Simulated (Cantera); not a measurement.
An adiabatic, constant-volume homogeneous reactor starts with CH4 : O2 : N2 = 1 : 2 : 14.2 (molar parts), equivalence ratio 1.0, at 1275 K and 1000000 Pa.

Computed with Cantera and GRI-Mech 3.0 (53 species, 325 reactions).

One state of this run: T (K) = 2631; P (bar) = 20.8; x CH4 = <1e-12; x O2 = 0.00436; x C2H6 = <1e-12; x H2O2 = 3.03e-7; x CH2CO = <1e-12. x: mole fraction; the columns are a selection and need not sum to one.

Which value of t (s) does it belong to?
(A) 0.000294
(B) 2.55e-5
(C) 0.000665
(D) 0.200

D, 0.200
